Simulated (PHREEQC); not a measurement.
Part of a PHREEQC output (ion-association model, wateq4f.dat) (species under 1e-09 mol/kgw left out):

```
Initial solution 1.

-----------------------------Solution composition------------------------------

	Elements           Molality       Moles

	C(4)              2.400e-02   2.400e-02
	K                 2.400e-02   2.400e-02
	Na                6.600e-03   6.600e-03
	S(6)              3.300e-03   3.300e-03

----------------------------Description of solution----------------------------

                                       pH  =   8.183      Charge balance
                                       pe  =   4.000
                        Activity of water  =   0.999
                 Ionic strength (mol/kgw)  =   3.349e-02
                       Mass of water (kg)  =   1.000e+00
                 Total alkalinity (eq/kg)  =   2.400e-02
                       Total CO2 (mol/kg)  =   2.400e-02
                       Temperature (°C)  =  25.00
                  Electrical balance (eq)  =  -2.771e-11
 Percent error, 100*(Cat-|An|)/(Cat+|An|)  =  -0.00
                               Iterations  =   6
                                  Total H  = 1.110359e+02
                                  Total O  = 5.559113e+01

----------------------------Distribution of species----------------------------

                                               Log       Log       Log    mole V
   Species          Molality    Activity  Molality  Activity     Gamma  cm³/mol

   OH-             1.822e-06   1.526e-06    -5.739    -5.817    -0.077     (0)
   H+              7.536e-09   6.555e-09    -8.123    -8.183    -0.061      0.00
   H2O             5.551e+01   9.990e-01     1.744    -0.000     0.000     18.07
C(4)          2.400e-02
   HCO3-           2.336e-02   1.986e-02    -1.632    -1.702    -0.070     (0)
   CO2             2.908e-04   2.930e-04    -3.536    -3.533     0.003     (0)
   CO3-2           2.719e-04   1.421e-04    -3.566    -3.847    -0.282     (0)
   NaHCO3          6.067e-05   6.114e-05    -4.217    -4.214     0.003     (0)
   NaCO3-          1.704e-05   1.448e-05    -4.769    -4.839    -0.070     (0)
K             2.400e-02
   K+              2.375e-02   1.991e-02    -1.624    -1.701    -0.077     (0)
   KSO4-           2.537e-04   2.157e-04    -3.596    -3.666    -0.070     (0)
Na            6.600e-03
   Na+             6.473e-03   5.474e-03    -2.189    -2.262    -0.073     (0)
   NaHCO3          6.067e-05   6.114e-05    -4.217    -4.214     0.003     (0)
   NaSO4-          4.978e-05   4.232e-05    -4.303    -4.373    -0.070     (0)
   NaCO3-          1.704e-05   1.448e-05    -4.769    -4.839    -0.070     (0)
S(6)          3.300e-03
   SO4-2           2.996e-03   1.542e-03    -2.523    -2.812    -0.288     (0)
   KSO4-           2.537e-04   2.157e-04    -3.596    -3.666    -0.070     (0)
   NaSO4-          4.978e-05   4.232e-05    -4.303    -4.373    -0.070     (0)
   HSO4-           1.164e-09   9.830e-10    -8.934    -9.007    -0.073     (0)

------------------------------Saturation indices-------------------------------

  Phase               SI** log IAP   log K(298 K,   1 atm)

  CO2(g)           -2.07     -3.53   -1.47  CO2
  H2(g)           -24.37    -27.52   -3.15  H2
  H2O(g)           -1.51     -0.00    1.51  H2O
  Mirabilite       -6.23     -7.34   -1.11  Na2SO4:10H2O
  Nahcolite        -3.42     -3.96   -0.55  NaHCO3
  Natron           -7.06     -8.37   -1.31  Na2CO3:10H2O
  O2(g)           -34.45    -37.35   -2.89  O2
  Thenardite       -7.16     -7.34   -0.18  Na2SO4
  Thermonatrite    -8.50     -8.37    0.12  Na2CO3:H2O
  Trona           -11.54    -12.34   -0.80  NaHCO3:Na2CO3:2H2O

**For a gas, SI = log10(fugacity). Fugacity = pressure * phi / 1 atm.
  For ideal gases, phi = 1.
```

Problem. What share of the K does its main species hold, and what mean charge does dissolved K carry?

Solution. K+ holds 99 % of the K; over all its species the charge per K is 0.98.

Precipitation was switched off in this run. Rows of some solids may be left out of the saturation table. The pe isn't typed and stays at its default of 4, so the indices of metals, sulfur and redox gases mean little.
